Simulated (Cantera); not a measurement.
Stirred combustor or abatement burner

A perfectly stirred reactor is fed with 3.01 % C2H4, 15.8 % O2, 81.2 % N2, at 2.00 bar; it is adiabatic with a 300 K inlet, and is followed from long to short residence time, starting on the burning branch (τ in s: 0.024, 0.011, 0.0051, 0.0024, 0.0011, 0.00051, 0.00023, 0.00011, 5e-05).

Model: GRI-Mech 3.0 (53 species, 325 reactions), integrated in Cantera. GRI-Mech 3.0 was tuned for natural gas; its chemistry of ethylene as a main component is partial and can be far from experiment.

```csv
τ (s),T (K),x C2H4,x O2,x CO2,x NO,x CH2
0.024,1468,2.90e-5,0.0685,0.0589,2.52e-6,2.22e-8
0.011,1459,4.51e-5,0.0689,0.0580,1.92e-6,4.96e-8
0.0051,1446,7.12e-5,0.0696,0.0565,1.46e-6,1.08e-7
0.0024,1423,0.000118,0.0708,0.0539,1.11e-6,2.30e-7
0.0011,1375,0.000242,0.0738,0.0485,6.76e-7,4.93e-7
0.00051,300,0.0301,0.158,<1e-12,<1e-12,<1e-12
0.00023,300,0.0301,0.158,<1e-12,<1e-12,<1e-12
0.00011,300,0.0301,0.158,<1e-12,<1e-12,<1e-12
5.0e-5,300,0.0301,0.158,<1e-12,<1e-12,<1e-12
```
x: mole fraction; the columns are a selection and need not sum to one.
